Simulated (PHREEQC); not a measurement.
PHREEQC input (ion-association model, phreeqc.dat):

```
SOLUTION 1
  temp 25
  units mol/kgw
  pH 7 charge
  S(6) 0.0075
  Fe(2) 0.0075
  Cl 0.00098
  Ca 6.5e-05
  F 0.0055
  Na 0.00635
END
```

Output (species under 1e-10 mol/kgw left out):

```
Initial solution 1.

-----------------------------Solution composition------------------------------

	Elements           Molality       Moles

	Ca                6.500e-05   6.500e-05
	Cl                9.800e-04   9.800e-04
	F                 5.500e-03   5.500e-03
	Fe(2)             7.500e-03   7.500e-03
	Na                6.350e-03   6.350e-03
	S(6)              7.500e-03   7.500e-03

----------------------------Description of solution----------------------------

                                       pH  =   6.428      Charge balance
                                       pe  =   4.000
    Specific Conductance (µS/cm,  25°C)  = 1837
                        Density (g/cm³)  =   0.99847
                               Volume (L)  =   1.00296
                        Activity of water  =   1.000
                 Ionic strength (mol/kgw)  =   2.926e-02
                       Mass of water (kg)  =   1.000e+00
                 Total alkalinity (eq/kg)  =   2.353e-16
                       Temperature (°C)  =  25.00
                  Electrical balance (eq)  =   7.782e-14
 Percent error, 100*(Cat-|An|)/(Cat+|An|)  =   0.00
                               Iterations  =   4
                                  Total H  = 1.110124e+02
                                  Total O  = 5.553622e+01

----------------------------Distribution of species----------------------------

                                               Log       Log       Log    mole V
   Species          Molality    Activity  Molality  Activity     Gamma  cm³/mol

   H+              4.260e-07   3.728e-07    -6.371    -6.428    -0.058      0.00
   OH-             3.210e-08   2.714e-08    -7.494    -7.566    -0.073     -3.94
   H2O             5.551e+01   9.996e-01     1.744    -0.000     0.000     18.07
Ca            6.500e-05
   Ca+2            5.036e-05   2.720e-05    -4.298    -4.565    -0.268    -17.74
   CaSO4           1.464e-05   1.473e-05    -4.835    -4.832     0.003      7.50
Cl            9.800e-04
   Cl-             9.758e-04   8.268e-04    -3.011    -3.083    -0.072     18.20
   FeCl+           4.161e-06   3.541e-06    -5.381    -5.451    -0.070     (0)
F             5.500e-03
   F-              5.320e-03   4.498e-03    -2.274    -2.347    -0.073     -1.18
   FeF+            1.640e-04   1.396e-04    -3.785    -3.855    -0.070     (0)
   NaF             1.370e-05   1.379e-05    -4.863    -4.860     0.003      7.26
   HF              2.498e-06   2.515e-06    -5.602    -5.600     0.003     12.50
   HF2-            5.099e-08   4.340e-08    -7.293    -7.363    -0.070     22.19
Fe(2)         7.500e-03
   Fe+2            5.659e-03   3.103e-03    -2.247    -2.508    -0.261    -21.75
   FeSO4           1.670e-03   1.681e-03    -2.777    -2.774     0.003     18.97
   FeF+            1.640e-04   1.396e-04    -3.785    -3.855    -0.070     (0)
   FeCl+           4.161e-06   3.541e-06    -5.381    -5.451    -0.070     (0)
   FeOH+           3.077e-06   2.631e-06    -5.512    -5.580    -0.068     (0)
   FeHSO4+         4.840e-09   4.120e-09    -8.315    -8.385    -0.070     (0)
Na            6.350e-03
   Na+             6.241e-03   5.330e-03    -2.205    -2.273    -0.069     -1.28
   NaSO4-          9.494e-05   8.138e-05    -4.023    -4.089    -0.067     14.96
   NaF             1.370e-05   1.379e-05    -4.863    -4.860     0.003      7.26
S(6)          7.500e-03
   SO4-2           5.721e-03   3.047e-03    -2.243    -2.516    -0.274     15.04
   FeSO4           1.670e-03   1.681e-03    -2.777    -2.774     0.003     18.97
   NaSO4-          9.494e-05   8.138e-05    -4.023    -4.089    -0.067     14.96
   CaSO4           1.464e-05   1.473e-05    -4.835    -4.832     0.003      7.50
   HSO4-           1.298e-07   1.104e-07    -6.887    -6.957    -0.070     40.41
   FeHSO4+         4.840e-09   4.120e-09    -8.315    -8.385    -0.070     (0)

------------------------------Saturation indices-------------------------------

  Phase               SI** log IAP   log K(298 K,   1 atm)

  Fluorite          1.34     -9.26  -10.60  CaF2
  Gypsum           -2.50     -7.08   -4.58  CaSO4:2H2O
  H2(g)           -20.91    -24.01   -3.10  H2
  H2O(g)           -1.50     -0.00    1.50  H2O
  Halite           -6.93     -5.36    1.57  NaCl
  Melanterite      -2.82     -5.03   -2.21  FeSO4:7H2O
  O2(g)           -41.47    -44.37   -2.89  O2

**For a gas, SI = log10(fugacity). Fugacity = pressure * phi / 1 atm.
  For ideal gases, phi = 1.
```

No solid was allowed to form. Examples of supersaturated solids here: Fluorite. Others may be too. Fluoro complexes past AlF4- and FeF3 are missing from the database. Rows of some solids may be left out of the saturation table. The pe isn't typed and stays at its default of 4, so the indices of metals, sulfur and redox gases mean little.
